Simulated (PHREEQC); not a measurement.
Dissolve 0.023 mol HCl, 0.018 mol Na2SO4 and 0.00038 mol KBr per kg of water at 20 °C. Closed to the air; pH follows from the charge balance.

The numbers come from PHREEQC with the ion-association model, phreeqc.dat.

Each row changes one thing in this solution. This is a speciation only: nothing precipitates in the calculation.

```tsv
case	pH	ionic strength (mol/kgw)	SO4-2 (mol/kgw)	HSO4- (mol/kgw)	NaSO4- (mol/kgw)
as made	1.86	0.0623	0.0105	0.00675	0.000775
HCl left out	7.19	0.0518	0.0167	___	0.00129
temperature from 20 to 55 °C	1.94	0.0570	0.00783	0.00946	0.000696
temperature from 20 to 80 °C	2.02	___	0.00583	0.0116	0.000575
diluted 2-fold with water	2.11	0.0330	0.00615	0.00257	0.000274
HCl from 0.023 to 0.23 mol/kgw	0.77	0.254	0.00279	0.0151	0.000132
HCl from 0.023 to 0.115 mol/kgw	1.08	0.142	0.00428	0.0135	0.000247
KBr replaced by SrBr2 at the same molality	1.86	0.0628	0.0104	0.00672	0.000770
```

### Question
Fill in the missing entries.

### Answer

- HCl left out, HSO4- (mol/kgw): 5.32e-8
- temperature from 20 to 80 °C, ionic strength (mol/kgw): 0.0530

Some of these states are supersaturated (in Celestite, for instance). Away from 25 °C the constants follow the database's enthalpies or fits; those with neither stay at their 25 °C values.
